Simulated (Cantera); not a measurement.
Cantera with NASA thermochemical tables; ideal gases at 1 bar, condensed phases pure. Values are per mole of reaction as written; species without (g) are pure solids or liquids, kept so even where they would boil at 1 bar.

2 N(g) + SrCl2 + 4 H2(g) → 2 NH4Cl + Sr, with ΔH° = -745.7 kJ and ΔS° = -699.4 J/K at 300 K.

Task: How far is the shortcut ΔG° ≈ ΔH°(300 K) − T·ΔS°(300 K) from the full temperature-dependent value at 425, 450, 475, 500, 525 K?

Result: 
```csv
T (K),shortcut (kJ),full (kJ),difference (kJ),difference in log10 K
425,-448.4,-447.9,-0.5,0.06
450,-430.9,-430.3,-0.6,0.07
475,-413.5,-413.0,-0.5,0.05
500,-396.0,-395.8,-0.2,0.02
525,-378.5,-378.5,0.0,0.00
```
The shortcut ignores the heat-capacity change of the reaction.
